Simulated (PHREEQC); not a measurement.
PHREEQC input (ion-association model, phreeqc.dat):

```
SOLUTION 1
  temp 25
  units mmol/kgw
  pH 7 charge
  P 13
  K 13.88
  S(6) 0.44
  Cl 0.89
  Na 0.89
END
```

Output:

```
Initial solution 1.

-----------------------------Solution composition------------------------------

	Elements           Molality       Moles

	Cl                8.900e-04   8.900e-04
	K                 1.388e-02   1.388e-02
	Na                8.900e-04   8.900e-04
	P                 1.300e-02   1.300e-02
	S(6)              4.400e-04   4.400e-04

----------------------------Description of solution----------------------------

                                       pH  =   4.691      Charge balance
                                       pe  =   4.000
    Specific Conductance (µS/cm,  25°C)  = 1485
                        Density (g/cm³)  =   0.99836
                               Volume (L)  =   1.00355
                        Activity of water  =   1.000
                 Ionic strength (mol/kgw)  =   1.524e-02
                       Mass of water (kg)  =   1.000e+00
                 Total alkalinity (eq/kg)  =  -4.029e-12
                       Temperature (°C)  =  25.00
                  Electrical balance (eq)  =   1.118e-11
 Percent error, 100*(Cat-|An|)/(Cat+|An|)  =   0.00
                               Iterations  =   9
                                  Total H  = 1.110384e+02
                                  Total O  = 5.555998e+01

----------------------------Distribution of species----------------------------

                                               Log       Log       Log    mole V
   Species          Molality    Activity  Molality  Activity     Gamma  cm³/mol

   H+              2.267e-05   2.039e-05    -4.645    -4.691    -0.046      0.00
   OH-             5.634e-10   4.962e-10    -9.249    -9.304    -0.055     -4.01
   H2O             5.551e+01   9.995e-01     1.744    -0.000     0.000     18.07
Cl            8.900e-04
   Cl-             8.900e-04   7.848e-04    -3.051    -3.105    -0.055     18.16
H(0)          5.864e-21
   H2              2.932e-21   2.942e-21   -20.533   -20.531     0.002     28.61
K             1.388e-02
   K+              1.385e-02   1.221e-02    -1.858    -1.913    -0.055      9.09
   KSO4-           2.464e-05   2.188e-05    -4.608    -4.660    -0.052     34.19
   KHPO4-          9.359e-07   8.309e-07    -6.029    -6.080    -0.052     38.21
Na            8.900e-04
   Na+             8.888e-04   7.871e-04    -3.051    -3.104    -0.053     -1.35
   NaSO4-          1.133e-06   1.006e-06    -5.946    -5.997    -0.052     14.53
   NaHPO4-         6.033e-08   5.357e-08    -7.219    -7.271    -0.052     34.57
   NaOH            3.892e-23   3.906e-23   -22.410   -22.408     0.002     (0)
O(0)          0.000e+00
   O2              0.000e+00   0.000e+00   -51.319   -51.318     0.002     30.40
P             1.300e-02
   H2PO4-          1.291e-02   1.146e-02    -1.889    -1.941    -0.052     33.31
   HPO4-2          5.653e-05   3.490e-05    -4.248    -4.457    -0.209      7.06
   H3PO4           3.428e-05   3.440e-05    -4.465    -4.463     0.002     47.41
   KHPO4-          9.359e-07   8.309e-07    -6.029    -6.080    -0.052     38.21
   NaHPO4-         6.033e-08   5.357e-08    -7.219    -7.271    -0.052     34.57
   PO4-3           2.372e-12   7.719e-13   -11.625   -12.112    -0.488    -22.48
S(6)          4.400e-04
   SO4-2           4.137e-04   2.551e-04    -3.383    -3.593    -0.210     14.86
   KSO4-           2.464e-05   2.188e-05    -4.608    -4.660    -0.052     34.19
   NaSO4-          1.133e-06   1.006e-06    -5.946    -5.997    -0.052     14.53
   HSO4-           5.721e-07   5.056e-07    -6.243    -6.296    -0.054     40.36

------------------------------Saturation indices-------------------------------

  Phase               SI** log IAP   log K(298 K,   1 atm)

  H2(g)           -17.43    -20.53   -3.10  H2
  H2O(g)           -1.50     -0.00    1.50  H2O
  Halite           -7.78     -6.21    1.57  NaCl
  O2(g)           -48.43    -51.32   -2.89  O2
  Sylvite          -5.92     -5.02    0.90  KCl

**For a gas, SI = log10(fugacity). Fugacity = pressure * phi / 1 atm.
  For ideal gases, phi = 1.
```

Precipitation was switched off in this run. Species that the database lacks are ignored. Rows of some solids may be left out of the saturation table. The pe isn't typed and stays at its default of 4, so the indices of metals, sulfur and redox gases mean little.
